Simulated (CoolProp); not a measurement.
The fluid at 353.6 K and 0.249 MPa is throttled through a valve to 0.0953 MPa with no heat exchange. The same conditions are run with several fluids, on thermodynamics alone (safety and materials aside).

Values from CoolProp's reference Helmholtz-energy equation of state of each fluid (ethylene: Smukala 2000; CHF3 (R23): Penoncello 2003; dry air: Lemmon 2000; isopentane: Lemmon 2006; R1234ze(E): Thol 2016). Blends and air are pseudo-pure fits.

| fluid | temperature change (K) | final density (kg/m³) |
|---|---|---|
| ethylene | -1.0 | 0.915 |
| CHF3 (R23) | -1.2 | 2.29 |
| dry air | -0.2 | 0.940 |
| isopentane | -2.9 | 2.42 |
| R1234ze(E) | -1.9 | 3.76 |
